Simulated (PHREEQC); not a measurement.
PHREEQC input (ion-association model, phreeqc.dat):

```
SOLUTION 1
  temp 80
  units mmol/kgw
  pH 7 charge
END
USE solution 1
INCREMENTAL_REACTIONS true
KINETICS 1
  Quartz
    -formula SiO2
    -m0 0.22
    -parms 5.3 1
  -steps 2000 1170 1850 2940 4640 7400 11700 18500 29400 46400 74000 117000 185000 294000 464000 740000
  -cvode true
EQUILIBRIUM_PHASES 1
  O2(g) -0.68 10
SELECTED_OUTPUT 1
  -reset false
  -pH true
  -pe true
  -ionic_strength true
  -water true
  -kinetic_reactants Quartz
  -totals Si
  -molalities H+ H4SiO4 OH- O2 H3SiO4- H2SiO4-2
  -saturation_indices Quartz Chalcedony
PRINT
  -reset false
END
```

Selected output (columns that matter, 16 of 16 rows; time (s) added in front):

```
time (s)	pH	mu	Si	m_H+	m_H4SiO4	m_OH-	si_Quartz	si_Chalcedony	k_Quartz	dk_Quartz
2000	6.2944	5.082e-07	1.3519e-08	5.082e-07	1.3503e-08	5.0819e-07	-4.5729	-4.8573	0.22	-1.3519e-08
3170	6.2944	5.082e-07	2.1427e-08	5.0821e-07	2.1403e-08	5.0818e-07	-4.3729	-4.6573	0.22	-7.9085e-09
5020	6.2944	5.0821e-07	3.3932e-08	5.0821e-07	3.3893e-08	5.0817e-07	-4.1732	-4.4576	0.22	-1.2505e-08
7960	6.2943	5.0822e-07	5.3803e-08	5.0822e-07	5.3741e-08	5.0816e-07	-3.973	-4.2574	0.22	-1.9871e-08
12600	6.2943	5.0824e-07	8.5163e-08	5.0824e-07	8.5064e-08	5.0814e-07	-3.7736	-4.058	0.22	-3.1359e-08
20000	6.2943	5.0827e-07	1.3517e-07	5.0827e-07	1.3501e-07	5.0812e-07	-3.573	-3.8573	0.22	-5.0007e-08
31700	6.2943	5.0832e-07	2.1422e-07	5.0832e-07	2.1398e-07	5.0807e-07	-3.373	-3.6574	0.22	-7.9052e-08
50200	6.2942	5.0839e-07	3.3919e-07	5.0839e-07	3.388e-07	5.08e-07	-3.1734	-3.4578	0.22	-1.2497e-07
79600	6.2941	5.085e-07	5.3771e-07	5.085e-07	5.371e-07	5.0788e-07	-2.9733	-3.2577	0.22	-1.9853e-07
126000	6.294	5.0868e-07	8.5087e-07	5.0868e-07	8.499e-07	5.077e-07	-2.774	-3.0584	0.22	-3.1316e-07
200000	6.2937	5.0897e-07	1.3499e-06	5.0897e-07	1.3484e-06	5.0742e-07	-2.5736	-2.8579	0.22	-4.9904e-07
317000	6.2933	5.0942e-07	2.1379e-06	5.0942e-07	2.1355e-06	5.0697e-07	-2.3739	-2.6582	0.22	-7.8799e-07
502000	6.2927	5.1014e-07	3.3813e-06	5.1014e-07	3.3775e-06	5.0626e-07	-2.1748	-2.4591	0.22	-1.2434e-06
796000	6.2918	5.1127e-07	5.3511e-06	5.1127e-07	5.3449e-06	5.0514e-07	-1.9754	-2.2598	0.21999	-1.9697e-06
1.26e+06	6.2903	5.1304e-07	8.4441e-06	5.1304e-07	8.4345e-06	5.034e-07	-1.7773	-2.0617	0.21999	-3.093e-06
2e+06	6.2879	5.1582e-07	1.3337e-05	5.1582e-07	1.3322e-05	5.0069e-07	-1.5788	-1.8631	0.21999	-4.8934e-06
```

Constants without temperature data keep their 25 °C values here.
